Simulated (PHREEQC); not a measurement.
Part of a PHREEQC output (ion-association model, wateq4f.dat) (species under 1e-09 mol/kgw left out):

```
Initial solution 1.

-----------------------------Solution composition------------------------------

	Elements           Molality       Moles

	B                 4.100e-03   4.100e-03
	K                 1.400e-03   1.400e-03

----------------------------Description of solution----------------------------

                                       pH  =   8.932      Charge balance
                                       pe  =   4.000
                        Activity of water  =   1.000
                 Ionic strength (mol/kgw)  =   1.400e-03
                       Mass of water (kg)  =   1.000e+00
                 Total alkalinity (eq/kg)  =   1.400e-03
                       Temperature (°C)  =  25.00
                  Electrical balance (eq)  =  -8.229e-15
 Percent error, 100*(Cat-|An|)/(Cat+|An|)  =  -0.00
                               Iterations  =   7
                                  Total H  = 1.110234e+02
                                  Total O  = 5.551853e+01

----------------------------Distribution of species----------------------------

                                               Log       Log       Log    mole V
   Species          Molality    Activity  Molality  Activity     Gamma  cm³/mol

   OH-             8.925e-06   8.557e-06    -5.049    -5.068    -0.018     (0)
   H+              1.217e-09   1.170e-09    -8.915    -8.932    -0.017      0.00
   H2O             5.551e+01   9.999e-01     1.744    -0.000     0.000     18.07
B             4.100e-03
   H3BO3           2.709e-03   2.710e-03    -2.567    -2.567     0.000     (0)
   H2BO3-          1.391e-03   1.333e-03    -2.857    -2.875    -0.019     (0)
K             1.400e-03
   K+              1.400e-03   1.342e-03    -2.854    -2.872    -0.018     (0)

------------------------------Saturation indices-------------------------------

  Phase               SI** log IAP   log K(298 K,   1 atm)

  H2(g)           -25.86    -29.01   -3.15  H2
  H2O(g)           -1.51     -0.00    1.51  H2O
  O2(g)           -31.46    -34.35   -2.89  O2

**For a gas, SI = log10(fugacity). Fugacity = pressure * phi / 1 atm.
  For ideal gases, phi = 1.
```

Problem. What share of the B does its main species hold, and what mean charge does dissolved B carry?

Solution. H3BO3 holds 66 % of the B; over all its species the charge per B is -0.34.

This is a speciation only: nothing precipitates in the calculation. Rows of some solids may be left out of the saturation table. The pe isn't typed and stays at its default of 4, so the indices of metals, sulfur and redox gases mean little.
